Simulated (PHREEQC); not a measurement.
Solution (25 °C): 0.02 mol Na2S, 7.8e-05 mol NaHCO3, 0.00018 mol FeCl2 and 0.022 mol NaH2PO4 per kg of water. Closed to the air; pH follows from the charge balance.

Computed with PHREEQC (ion-association model, phreeqc.dat).

The pH is 8.15. The ionic strength comes out as 0.0810 mol/kgw and the specific conductance is 5140 µS/cm. The density comes out as 1.001 g/cm³. The total alkalinity comes out as 40.1 meq/kg.

| species | molality | activity | log γ |
|---|---|---|---|
| Na+ | 0.0611 | 0.0487 | -0.098 |
| HPO4-2 | 0.0199 | 0.00800 | -0.396 |
| HS- | 0.0186 | 0.0145 | -0.109 |
| H2PO4- | 0.00113 | 0.000907 | -0.096 |
| NaHPO4- | 0.000950 | 0.000761 | -0.096 |
| H2S | 0.000875 | 0.000891 | 0.008 |
| Cl- | 0.000360 | 0.000281 | -0.107 |
| Fe(HS)3- | 0.000121 | 9.56e-5 | -0.101 |

This is a speciation only: nothing precipitates in the calculation. Saturation is exceeded, for instance for Mackinawite, FeS(ppt); the values hold only as long as no solid forms.
